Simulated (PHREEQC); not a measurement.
PHREEQC input (ion-association model, phreeqc.dat):

```
SOLUTION 1
  temp 45
  units mol/kgw
  pH 7 charge
  P 0.023
  K 0.023
  F 0.0319
END
```

Output (species under 1e-12 mol/kgw left out):

```
Initial solution 1.

-----------------------------Solution composition------------------------------

	Elements           Molality       Moles

	F                 3.190e-02   3.190e-02
	K                 2.300e-02   2.300e-02
	P                 2.300e-02   2.300e-02

----------------------------Description of solution----------------------------

                                       pH  =   2.721      Charge balance
                                       pe  =   4.000
    Specific Conductance (µS/cm,  45°C)  = 4536
                        Density (g/cm³)  =   0.99258
                               Volume (L)  =   1.01127
                        Activity of water  =   0.999
                 Ionic strength (mol/kgw)  =   2.517e-02
                       Mass of water (kg)  =   1.000e+00
                 Total alkalinity (eq/kg)  =  -3.190e-02
                       Temperature (°C)  =  45.00
                  Electrical balance (eq)  =   3.014e-11
 Percent error, 100*(Cat-|An|)/(Cat+|An|)  =   0.00
                               Iterations  =   9
                                  Total H  = 1.110903e+02
                                  Total O  = 5.559822e+01

----------------------------Distribution of species----------------------------

                                               Log       Log       Log    mole V
   Species          Molality    Activity  Molality  Activity     Gamma  cm³/mol

   H+              2.169e-03   1.902e-03    -2.664    -2.721    -0.057      0.00
   OH-             2.493e-11   2.118e-11   -10.603   -10.674    -0.071     -3.60
   H2O             5.551e+01   9.987e-01     1.744    -0.001     0.000     18.19
F             3.190e-02
   HF              2.374e-02   2.388e-02    -1.624    -1.622     0.003     13.21
   F-              6.780e-03   5.759e-03    -2.169    -2.240    -0.071     -1.27
   HF2-            6.887e-04   5.883e-04    -3.162    -3.230    -0.068     22.72
K             2.300e-02
   K+              2.300e-02   1.955e-02    -1.638    -1.709    -0.071      9.62
   KHPO4-          2.446e-08   2.104e-08    -7.612    -7.677    -0.065     37.09
P             2.300e-02
   H2PO4-          1.770e-02   1.522e-02    -1.752    -1.817    -0.065     32.86
   H3PO4           5.301e-03   5.332e-03    -2.276    -2.273     0.003     48.25
   HPO4-2          1.018e-06   5.520e-07    -5.992    -6.258    -0.266      6.34
   KHPO4-          2.446e-08   2.104e-08    -7.612    -7.677    -0.065     37.09

------------------------------Saturation indices-------------------------------

  Phase               SI** log IAP   log K(318 K,   1 atm)

  H2(g)           -13.54    -16.67   -3.13  H2
  H2O(g)           -1.03     -0.00    1.03  H2O
  O2(g)           -49.98    -52.99   -3.01  O2

**For a gas, SI = log10(fugacity). Fugacity = pressure * phi / 1 atm.
  For ideal gases, phi = 1.
```

Precipitation was switched off in this run. Complexes and solids missing from the database can't appear. Away from 25 °C the constants follow the database's enthalpies or fits; those with neither stay at their 25 °C values. Rows of some solids may be left out of the saturation table. The pe isn't typed and stays at its default of 4, so the indices of metals, sulfur and redox gases mean little. Solids whose constants lack an enthalpy keep their 25 °C log K in the table.
